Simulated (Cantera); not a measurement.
Input (Python, Cantera) and output of one run.

```python
import numpy as np
import cantera as ct

gas_names = """
    NO2 H2O H2O2
""".split()
cond_names = """
    Cr2O3(s) Cr2O3(L) CrN(s)
""".split()


# ... load() reads the species with a 1 bar reference pressure and builds the phases ...
species = {s.name: s for s in load("nasa_gas.yaml", gas_names) + load("nasa_condensed.yaml", cond_names)}
# Each term lists the table entries of one substance; the one whose range holds T is used.
reactions = {
    '2 NO2(g) + 7 H2O(g) + Cr2O3 = 7 H2O2(g) + 2 CrN':
        [(-2, ['NO2']), (-7, ['H2O']), (-1, ['Cr2O3(s)', 'Cr2O3(L)']), (7, ['H2O2']), (2, ['CrN(s)'])],
}


def pick(names, T):
    return next(species[n] for n in names if species[n].thermo.min_temp <= T <= species[n].thermo.max_temp)


results = []
for label, terms in reactions.items():
    print(label)
    print("     T/K   dH/kJ  dS/(J/K)   dG/kJ   log10 K")
    for T in [300, 825, 925, 1025, 1125, 1225, 1325, 1425]:
        used = [(nu, pick(names, T)) for nu, names in terms]
        dH = sum(nu * s.thermo.h(T) for nu, s in used) / 1e6
        dS = sum(nu * s.thermo.s(T) for nu, s in used) / 1e3
        dG = dH - T * dS / 1e3
        logK = -dG * 1e6 / (ct.gas_constant * T * np.log(10))
        results.append((label, T, dH, dS, dG, logK, [s.name for _, s in used]))
        print(f"{T:8g} {dH:8.1f} {dS:8.1f} {dG:8.1f} {logK:8.2f}")
```

Result:

```
2 NO2(g) + 7 H2O(g) + Cr2O3 = 7 H2O2(g) + 2 CrN
     T/K   dH/kJ  dS/(J/K)   dG/kJ   log10 K
     300   1570.7   -166.0   1620.5  -282.14
     825   1571.4   -168.6   1710.5  -108.30
     925   1573.2   -166.5   1727.3   -97.54
    1025   1575.3   -164.4   1743.8   -88.86
    1125   1577.5   -162.4   1760.2   -81.72
    1225   1579.7   -160.5   1776.3   -75.74
    1325   1581.9   -158.8   1792.3   -70.65
    1425   1584.1   -157.2   1808.1   -66.27
```

Source: NASA polynomial tables (part measured, part estimated), evaluated in Cantera. Condensed species are held in their standard states even where they would react or evaporate.
